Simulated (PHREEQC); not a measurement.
PHREEQC input (ion-association model, phreeqc.dat):

```
SOLUTION 1
  temp 20
  units mol/kgw
  pH 7 charge
  Cl 0.38
  Cd 0.19
END
```

Output:

```
Initial solution 1.

-----------------------------Solution composition------------------------------

	Elements           Molality       Moles

	Cd                1.900e-01   1.900e-01
	Cl                3.800e-01   3.800e-01

----------------------------Description of solution----------------------------

                                       pH  =   5.294      Charge balance
                                       pe  =   4.000
    Specific Conductance (µS/cm,  20°C)  = 10402
                        Density (g/cm³)  =   1.02830
                               Volume (L)  =   1.00635
                        Activity of water  =   0.994
                 Ionic strength (mol/kgw)  =   1.950e-01
                       Mass of water (kg)  =   1.000e+00
                 Total alkalinity (eq/kg)  =   9.751e-15
                       Temperature (°C)  =  20.00
                  Electrical balance (eq)  =  -7.052e-13
 Percent error, 100*(Cat-|An|)/(Cat+|An|)  =  -0.00
                               Iterations  =   7
                                  Total H  = 1.110124e+02
                                  Total O  = 5.550622e+01

----------------------------Distribution of species----------------------------

                                               Log       Log       Log    mole V
   Species          Molality    Activity  Molality  Activity     Gamma  cm³/mol

   H+              6.354e-06   5.082e-06    -5.197    -5.294    -0.097      0.00
   OH-             1.884e-09   1.339e-09    -8.725    -8.873    -0.148     -3.75
   H2O             5.551e+01   9.940e-01     1.744    -0.003     0.000     18.05
Cd            1.900e-01
   CdCl+           1.191e-01   8.922e-02    -0.924    -1.050    -0.125      6.05
   CdCl2           4.158e-02   4.349e-02    -1.381    -1.362     0.019     23.14
   Cd+2            2.530e-02   7.976e-03    -1.597    -2.098    -0.501    -18.19
   CdCl3-          4.041e-03   3.028e-03    -2.393    -2.519    -0.125     73.53
   CdOHCl          6.183e-06   6.467e-06    -5.209    -5.189     0.019     (0)
   CdOH+           1.188e-07   8.899e-08    -6.925    -7.051    -0.125     (0)
   Cd2OH+3         4.973e-08   3.704e-09    -7.303    -8.431    -1.128     (0)
   Cd(OH)2         1.303e-12   1.363e-12   -11.885   -11.866     0.019     (0)
   Cd(OH)3-        3.991e-20   2.991e-20   -19.399   -19.524    -0.125     (0)
   Cd(OH)4-2       1.654e-28   5.213e-29   -27.782   -28.283    -0.501     (0)
Cl            3.800e-01
   Cl-             1.656e-01   1.191e-01    -0.781    -0.924    -0.143     18.27
   CdCl+           1.191e-01   8.922e-02    -0.924    -1.050    -0.125      6.05
   CdCl2           4.158e-02   4.349e-02    -1.381    -1.362     0.019     23.14
   CdCl3-          4.041e-03   3.028e-03    -2.393    -2.519    -0.125     73.53
   CdOHCl          6.183e-06   6.467e-06    -5.209    -5.189     0.019     (0)
H(0)          3.678e-22
   H2              1.839e-22   1.923e-22   -21.735   -21.716     0.019     28.61
O(0)          0.000e+00
   O2              0.000e+00   0.000e+00   -50.614   -50.595     0.019     29.98

------------------------------Saturation indices-------------------------------

  Phase               SI** log IAP   log K(293 K,   1 atm)

  Cd(OH)2          -5.17      8.48   13.65  Cd(OH)2
  H2(g)           -18.63    -21.72   -3.09  H2
  H2O(g)           -1.64     -0.00    1.63  H2O
  O2(g)           -47.74    -50.59   -2.85  O2

**For a gas, SI = log10(fugacity). Fugacity = pressure * phi / 1 atm.
  For ideal gases, phi = 1.
```

This is a speciation only: nothing precipitates in the calculation. Rows of some solids may be left out of the saturation table. The pe isn't typed and stays at its default of 4, so the indices of metals, sulfur and redox gases mean little. The printed conductance leaves out ions that have no diffusion coefficient in the database.
